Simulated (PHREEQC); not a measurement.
A made-up water analysis in mg/kgw, 20 °C, pH 6.94: Na 2270; K 425; Ca 56.4; Mg 433; Cl 5360; S(6) as SO4 159; Alkalinity as HCO3 0.000884; Sr 1.96.

Valence states are taken as typed.

Model: Pitzer model, pitzer.dat, run in PHREEQC.

| quantity | before | after |
|---|---|---|
| MgOH+ (mol/kgw) | 5.68e-8 | 6.12e-8 |
| HCO3- (mol/kgw) | 1.97e-8 | 1.58e-8 |
| HSO4- (mol/kgw) | 4.53e-9 | 4.69e-9 |
| CO2 (mol/kgw) | 4.08e-9 | 3.23e-9 |
| MgCO3 (mol/kgw) | 2.63e-11 | 2.27e-11 |
| CO3-2 (mol/kgw) | 2.46e-11 | 1.88e-11 |
| SI of Celestite (SrSO4) | -1.95 | -1.89 |
| SI of Gypsum (CaSO4:2H2O) | -2.20 | -2.14 |

Q: What was changed between the two runs?
(A) Na from 2270 to 1140 mg/kgw
(B) temperature from 20 to 5 °C at the same typed pH
(C) Alkalinity from 0.000884 to 0.00177 mg/kgw

A: A, Na from 2270 to 1140 mg/kgw

This is a speciation only: nothing precipitates in the calculation.
